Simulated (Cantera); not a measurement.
## Premixed flame

A freely propagating, adiabatic, planar premixed flame of C₂H₆ : O₂ : N₂ = 1 : 2.33 : 10.3 (molar parts), unburnt at 700 K and 1.97 atm; mixture-averaged transport, grid criteria slope 0.08 and curve 0.16, no radiation.

Detailed kinetics in Cantera: GRI-Mech 3.0 (53 species, 325 reactions). Burning velocities carry a grid error of a few per cent, more on coarse grids.

| z (mm) | T (K) | u (m/s) | x C₂H₆ | x O₂ | x C₂H₂ | x HO₂ | x O | x H₂O |
|---|---|---|---|---|---|---|---|---|
| -0.803 | 701 | 0.745 | 0.0731 | 0.170 | 4.13e-7 | 3.35e-7 | <1e-8 | 0.000160 |
| -0.535 | 705 | 0.754 | 0.0725 | 0.169 | 5.17e-6 | 3.25e-6 | <1e-8 | 0.00114 |
| -0.401 | 720 | 0.775 | 0.0717 | 0.166 | 2.54e-5 | 1.34e-5 | <1e-8 | 0.00370 |
| -0.268 | 798 | 0.873 | 0.0680 | 0.157 | 0.000182 | 8.03e-5 | <1e-8 | 0.0146 |
| -0.134 | 1145 | 1.30 | 0.0445 | 0.116 | 0.00133 | 0.000413 | 9.37e-7 | 0.0539 |
| -0.0669 | 1478 | 1.72 | 0.0170 | 0.0755 | 0.00312 | 0.000259 | 2.13e-5 | 0.0883 |
| 0 | 1791 | 2.13 | 0.00123 | 0.0349 | 0.00541 | 6.57e-5 | 0.000116 | 0.119 |
| 0.0669 | 1965 | 2.35 | 2.14e-5 | 0.0126 | 0.00410 | 1.10e-5 | 0.000139 | 0.134 |
| 0.134 | 2036 | 2.44 | 1.70e-6 | 0.00431 | 0.00229 | 2.61e-6 | 9.16e-5 | 0.138 |
| 0.268 | 2079 | 2.49 | 1.05e-7 | 0.000594 | 0.000916 | 2.90e-7 | 3.80e-5 | 0.137 |
| 0.535 | 2098 | 2.51 | <1e-8 | 3.77e-5 | 0.000297 | 2.43e-8 | 1.70e-5 | 0.135 |
| 1.07 | 2106 | 2.51 | <1e-8 | 8.56e-6 | 7.86e-5 | <1e-8 | 8.76e-6 | 0.134 |
| 2.14 | 2111 | 2.52 | <1e-8 | 4.23e-6 | 1.61e-5 | <1e-8 | 4.57e-6 | 0.134 |
x: mole fraction of selected species; z is measured from the peak of heat release.

```yaml
laminar_burning_velocity: 74.1 cm/s
thermal_thickness: 0.268 mm
peak x(C₂H₂): 0.00546
peak x(HO₂): 0.000415
peak x(O): 0.000145
grid_points: 156
```
